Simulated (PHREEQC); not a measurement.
Part of a PHREEQC output (ion-association model, phreeqc.dat) (species under 1e-09 mol/kgw left out):

```
Initial solution 1.

-----------------------------Solution composition------------------------------

	Elements           Molality       Moles

	B                 3.400e-03   3.400e-03
	C(4)              3.323e-02   3.323e-02  Equilibrium with CO2(g)
	Cl                1.470e-04   1.470e-04
	Cu(2)             3.800e-02   3.800e-02
	F                 1.360e-02   1.360e-02
	Fe(3)             4.900e-05   4.900e-05
	S(6)              3.800e-02   3.800e-02

----------------------------Description of solution----------------------------

                                       pH  =   2.726      Charge balance
                                       pe  =   4.000
    Specific Conductance (µS/cm,  25°C)  = 4954
                        Density (g/cm³)  =   1.00369
                               Volume (L)  =   1.00420
                        Activity of water  =   0.998
                 Ionic strength (mol/kgw)  =   9.170e-02
                       Mass of water (kg)  =   1.000e+00
                 Total alkalinity (eq/kg)  =  -1.370e-02
                       Total CO2 (mol/kg)  =   3.323e-02
                       Temperature (°C)  =  25.00
                  Electrical balance (eq)  =   4.616e-13
 Percent error, 100*(Cat-|An|)/(Cat+|An|)  =   0.00
                               Iterations  =  17
                                  Total H  = 1.110231e+02
                                  Total O  = 5.572831e+01

----------------------------Distribution of species----------------------------

                                               Log       Log       Log    mole V
   Species          Molality    Activity  Molality  Activity     Gamma  cm³/mol

   H+              2.267e-03   1.879e-03    -2.645    -2.726    -0.081      0.00
   H2O             5.551e+01   9.982e-01     1.744    -0.001     0.000     18.07
B             3.400e-03
   BF4-            2.002e-03   1.574e-03    -2.699    -2.803    -0.105     (0)
   H3BO3           1.030e-03   1.052e-03    -2.987    -2.978     0.009     39.23
   BF3OH-          2.506e-04   1.970e-04    -3.601    -3.705    -0.105     (0)
   BF2(OH)2-       1.166e-04   9.166e-05    -3.933    -4.038    -0.105     (0)
   BF(OH)3-        5.550e-07   4.363e-07    -6.256    -6.360    -0.105     (0)
C(4)          3.323e-02
   CO2             3.313e-02   3.384e-02    -1.480    -1.471     0.009     34.43
   CuHCO3+         4.744e-05   3.729e-05    -4.324    -4.428    -0.105     (0)
   (CO2)2          2.058e-05   2.102e-05    -4.687    -4.677     0.009     68.87
   HCO3-           1.008e-05   7.995e-06    -4.997    -5.097    -0.100     25.15
   CuCO3           9.764e-09   9.973e-09    -8.010    -8.001     0.009     (0)
Cl            1.470e-04
   Cl-             1.434e-04   1.108e-04    -3.843    -3.955    -0.112     18.33
   CuCl+           3.581e-06   2.777e-06    -5.446    -5.556    -0.110      0.93
Cu(2)         3.800e-02
   Cu+2            2.268e-02   9.307e-03    -1.644    -2.031    -0.387    -25.97
   CuSO4           1.504e-02   1.536e-02    -1.823    -1.814     0.009     13.09
   CuF+            2.244e-04   1.764e-04    -3.649    -3.754    -0.105     (0)
   CuHCO3+         4.744e-05   3.729e-05    -4.324    -4.428    -0.105     (0)
   CuCl+           3.581e-06   2.777e-06    -5.446    -5.556    -0.110      0.93
   CuOH+           6.376e-08   4.944e-08    -7.195    -7.306    -0.110     (0)
   CuCO3           9.764e-09   9.973e-09    -8.010    -8.001     0.009     (0)
   Cu2(OH)2+2      2.801e-09   1.070e-09    -8.553    -8.971    -0.418     (0)
F             1.360e-02
   HF              2.874e-03   2.935e-03    -2.542    -2.532     0.009     12.50
   BF4-            2.002e-03   1.574e-03    -2.699    -2.803    -0.105     (0)
   F-              1.356e-03   1.041e-03    -2.868    -2.982    -0.115     -1.06
   BF3OH-          2.506e-04   1.970e-04    -3.601    -3.705    -0.105     (0)
   CuF+            2.244e-04   1.764e-04    -3.649    -3.754    -0.105     (0)
   BF2(OH)2-       1.166e-04   9.166e-05    -3.933    -4.038    -0.105     (0)
   FeF3            2.685e-05   2.743e-05    -4.571    -4.562     0.009     (0)
   FeF2+           2.107e-05   1.662e-05    -4.676    -4.779    -0.103     (0)
   HF2-            1.492e-05   1.173e-05    -4.826    -4.931    -0.105     22.32
   FeF+2           1.036e-06   4.008e-07    -5.984    -6.397    -0.413     (0)
   BF(OH)3-        5.550e-07   4.363e-07    -6.256    -6.360    -0.105     (0)
Fe(3)         4.900e-05
   FeF3            2.685e-05   2.743e-05    -4.571    -4.562     0.009     (0)
   FeF2+           2.107e-05   1.662e-05    -4.676    -4.779    -0.103     (0)
   FeF+2           1.036e-06   4.008e-07    -5.984    -6.397    -0.413     (0)
   FeSO4+          2.730e-08   2.153e-08    -7.564    -7.667    -0.103     (0)
   Fe(SO4)2-       4.843e-09   3.807e-09    -8.315    -8.419    -0.105     (0)
   FeOH+2          2.154e-09   8.329e-10    -8.667    -9.079    -0.413     (0)
   Fe+3            1.314e-09   2.429e-10    -8.881    -9.615    -0.733     (0)
S(6)          3.800e-02
   SO4-2           2.108e-02   8.084e-03    -1.676    -2.092    -0.416     15.54
   CuSO4           1.504e-02   1.536e-02    -1.823    -1.814     0.009     13.09
   HSO4-           1.879e-03   1.477e-03    -2.726    -2.831    -0.105     40.53
   FeSO4+          2.730e-08   2.153e-08    -7.564    -7.667    -0.103     (0)
   Fe(SO4)2-       4.843e-09   3.807e-09    -8.315    -8.419    -0.105     (0)

------------------------------Saturation indices-------------------------------

  Phase               SI** log IAP   log K(298 K,   1 atm)

  CO2(g)           -0.00     -1.47   -1.47  CO2	 Pressure   1.0 atm, phi 0.994
  Fe(OH)3(a)       -6.33     -1.44    4.89  Fe(OH)3
  Goethite         -0.44     -1.44   -1.00  FeOOH
  H2(g)           -13.50    -16.60   -3.10  H2
  H2O(g)           -1.50     -0.00    1.50  H2O
  Hematite          1.13     -2.88   -4.01  Fe2O3
  O2(g)           -56.29    -59.18   -2.89  O2

**For a gas, SI = log10(fugacity). Fugacity = pressure * phi / 1 atm.
  For ideal gases, phi = 1.
```

Q: What share of the B does its main species hold, and what mean charge does dissolved B carry?

A: BF4- holds 59 % of the B; over all its species the charge per B is -0.70.

This is a speciation only: nothing precipitates in the calculation. Saturation is exceeded, for instance for Hematite (slow to form); the values hold only as long as no solid forms. Real BF4- forms and hydrolyses slowly; the run takes it at equilibrium. Fluoro complexes past AlF4- and FeF3 are missing from the database. Rows of some solids may be left out of the saturation table. The pe isn't typed and stays at its default of 4, so the indices of metals, sulfur and redox gases mean little. The printed conductance leaves out ions that have no diffusion coefficient in the database.
